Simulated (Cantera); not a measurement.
Cantera run:

```python
import numpy as np
import cantera as ct

gas_names = """
    C CCL CCL2 CCL3 CCL4 CH CHCL CHCL3 CH2 CH2CL2 CH3 CH3CL CH4 C2 C2CL2 C2CL4 C2CL6 C2H C2HCL
    C2H2,acetylene C2H2,vinylidene C2H3,vinyl C2H4 C2H5 C2H6 C3 C3H3,propargyl C3H4,allene C3H4,propyne
    C3H4,cyclo- C3H5,allyl C3H6,propylene C3H6,cyclo- C3H7,n-propyl C3H7,i-propyl C3H8 C4 C4H2
    C4H4,1,3-cyclo- C4H6,butadiene C4H6,2-butyne C4H6,cyclo- C4H8,1-butene C4H8,cis2-buten
    C4H8,tr2-butene C4H8,isobutene C4H8,cyclo- C4H9,n-butyl C4H9,i-butyl C4H9,s-butyl C4H9,t-butyl
    C4H10,isobutane C4H10,n-butane C5 C5H6,1,3cyclo- C5H8,cyclo- C5H10,1-pentene C5H10,cyclo-
    C5H11,pentyl C5H11,t-pentyl C5H12,n-pentane C5H12,i-pentane CH3C(CH3)2CH3 C6H2 C6H5,phenyl C6H6
    C6H10,cyclo- C6H12,1-hexene C6H12,cyclo- C6H13,n-hexyl C7H7,benzyl C7H8 C7H14,1-heptene
    C7H15,n-heptyl C7H16,n-heptane C8H8,styrene C8H10,ethylbenz C8H16,1-octene C8H17,n-octyl
    C8H18,isooctane C8H18,n-octane C9H19,n-nonyl C10H8,naphthale C10H21,n-decyl C12H9,o-bipheny
    C12H10,bipheny CL CL2 H HCL H2 Si SiC SiC2 SiC4H12 SiCL SiCL2 SiCL3 SiCL4 SiH SiHCL3 SiH2 SiH2CL2
    SiH3 SiH3CL SiH4 Si2 Si2C Si3
""".split()
cond_names = """
    C(gr) C6H6(L) C7H8(L) C8H18(L),n-octa Si(cr) Si(L) SiC(b)
""".split()


def load(file, names, dense=False):
    # The tables refer to 1 bar. Condensed volumes are neglected.
    table = {s.name: s for s in ct.Species.list_from_file(file)}
    out = []
    for n in names:
        d = dict(table[n].input_data)
        d["thermo"] = dict(d["thermo"], **{"reference-pressure": 1e5})
        if dense:
            d["equation-of-state"] = {"model": "constant-volume", "density": "1e6 g/cm^3"}
        out.append(ct.Species.from_dict(d))
    return out


gas = ct.Solution(thermo="ideal-gas", species=load("nasa_gas.yaml", gas_names))
cond = {s.name: ct.Solution(thermo="fixed-stoichiometry", species=[s], name=s.name)
        for s in load("nasa_condensed.yaml", cond_names, dense=True)}
atoms = {
    'SiH2Cl2': {'Si': 1, 'H': 2, 'CL': 2},
    'C2H2': {'C': 2, 'H': 2},
    'H2': {'H': 2},
}
top_T = {'C(gr)': 4500, 'SiC(b)': 3050}  # K; cautious upper limits of use, not melting points


def equilibrate(T, P, feed):
    n = {}
    for name, mol in feed.items():
        for a, k in atoms[name].items():
            n[a] = n.get(a, 0.0) + k * mol
    gas.TPX = T, P, n
    mass = sum(n.values()) * gas.mean_molecular_weight
    gas.equilibrate("TP")
    valid = [c for c in cond.values() if c.min_temp <= T <= top_T.get(c.name, c.max_temp)]
    mix = ct.Mixture([(gas, mass / gas.mean_molecular_weight)] + [(c, 0.0) for c in valid])
    mix.T, mix.P = T, P
    mix.equilibrate("TP", solver="vcs", rtol=1e-11, max_steps=5000)
    return mix


results = []
feed = {'SiH2Cl2': 1, 'C2H2': 0.28, 'H2': 3}  # mol
P = 4100  # Pa
for T in [1375, 1575, 1775, 1975, 2175, 2375, 2575]:
    mix = equilibrate(T, P, feed)
    results.append((T, P, feed, dict(zip(mix.species_names, mix.species_moles))))

top = {s: max(r[3][s] / sum(r[3][g] for g in gas_names) for r in results) for s in gas_names}
cols = sorted((s for s in top if top[s] > 0.001), key=lambda s: -top[s])[:5]
seen = [c for c in cond_names if any(r[3].get(c, 0) > 1e-12 for r in results)]
print("log10 of partial pressures in bar; condensed amounts in mol")
print(f"{'T/K':>10s}" + "".join(f"{s[:9]:>10s}" for s in cols + seen))
for T, P, feed, n in results:
    ng = sum(n[g] for g in gas_names)
    print(f"{T:10.4g}" + "".join(f"{np.log10(max(n[s] / ng * P / 1e5, 1e-99)):10.3f}" for s in cols)
          + "".join(f"{n.get(c, 0):10.4g}" for c in seen))
```

Result:

```
log10 of partial pressures in bar; condensed amounts in mol
       T/K        H2       HCL         H     SiCL2        Si     C(gr)    SiC(b)
      1375    -1.516    -2.153    -6.223    -2.657    -9.713         0      0.56
      1575    -1.535    -2.077    -5.149    -2.506    -7.658         0      0.56
      1775    -1.539    -2.066    -4.308    -2.480    -6.051         0      0.56
      1975    -1.543    -2.064    -3.635    -2.480    -4.778         0    0.5599
      2175    -1.556    -2.055    -3.089    -2.517    -3.799         0    0.5582
      2375    -1.594    -2.030    -2.648    -2.656    -3.156         0    0.5348
      2575    -1.686    -2.079    -2.304    -2.875    -2.633    0.0685   0.09992
```

Cantera equilibrium calculation (NASA polynomials, part measured and part estimated; ideal gas, pure solids and liquids). The tables' values for SiCl3, SiCl are old estimates; treat these amounts as uncertain. Gases not in the tables: Si2H6 and higher silanes.
